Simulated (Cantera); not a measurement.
Cantera with NASA thermochemical tables; ideal gases at 1 bar, condensed phases pure. Values are per mole of reaction as written; species without (g) are pure solids or liquids, kept so even where they would boil at 1 bar.

2 H₂O₂(g) + CaF₂ → 2 HF(g) + Ca(OH)₂ + 2 O(g)

```tsv
T (K)	ΔH° (kJ)	ΔS° (J/K)	ΔG° (kJ)	log10 K
423	___	___	___	___
473	471.4	230.8	362.3	-40.00
523	472.8	233.7	350.6	-35.02
573	___	___	___	___
623	475.3	238.0	327.0	-27.42
673	___	___	___	___
723	477.2	240.9	303.1	-21.90
773	478.0	241.9	291.0	-19.66
823	___	___	___	___
873	479.3	243.5	266.7	-15.96
923	479.8	244.0	254.6	-14.41
```

Complete the blanks.


- 423, ΔH° (kJ): 469.9
- 423, ΔS° (J/K): 227.4
- 423, ΔG° (kJ): 373.7
- 423, log10 K: -46.15
- 573, ΔH° (kJ): 474.1
- 573, ΔS° (J/K): 236.0
- 573, ΔG° (kJ): 338.9
- 573, log10 K: -30.89
- 673, ΔH° (kJ): 476.3
- 673, ΔS° (J/K): 239.6
- 673, ΔG° (kJ): 315.1
- 673, log10 K: -24.46
- 823, ΔH° (kJ): 478.7
- 823, ΔS° (J/K): 242.8
- 823, ΔG° (kJ): 278.9
- 823, log10 K: -17.70
